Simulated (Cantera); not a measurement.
Charge: 1 mol CH₃SiCl₃, 0.093 mol C₂H₂, a varied amount of H₂, held at 620 Pa.

Equilibrium computed with Cantera from the NASA thermochemical tables; the gas is ideal and each condensed phase is pure. Candidate condensed phases: C, C₆H₆, C₇H₈, C₈H₁₈, Si, SiC; 109 gas species. The feed counts by its element totals alone. The tables' values for SiCl₃ are old estimates. The numbers say what is thermodynamically allowed, not how fast it happens.

Question: What condenses at these points (T in K, n(H₂) in mol): (1825, 820); (2025, 91); (2125, 1300); (1875, 220); (1925, 530); (2125, 660)?

Answer: 
```csv
T (K),n(H₂) in mol,condensed phases,Si condensed (%)
1825,820,SiC,97.4
2025,91,C + SiC,92.0
2125,1300,gas only,0.0
1875,220,C + SiC,98.3
1925,530,SiC,90.3
2125,660,gas only,0.0
```
